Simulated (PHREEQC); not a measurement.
# Brine: an equilibrium model

A solution holds 0.5 mol KCl, 0.12 mol NaHCO3 and 0.08 mol NaCl per kg of water, at 20 °C. Closed to the air; pH follows from the charge balance.

Model: Pitzer model, pitzer.dat, run in PHREEQC.

**Question.** Give the saturation index SI = log(IAP/K) of Halite (NaCl), Sylvite (KCl), Natron (Na2CO3:10H2O), before anything precipitates. Which could form?

**Answer.** Halite -2.89; Sylvite -1.79; Natron -4.62. All of them are undersaturated. (pH 7.93.)
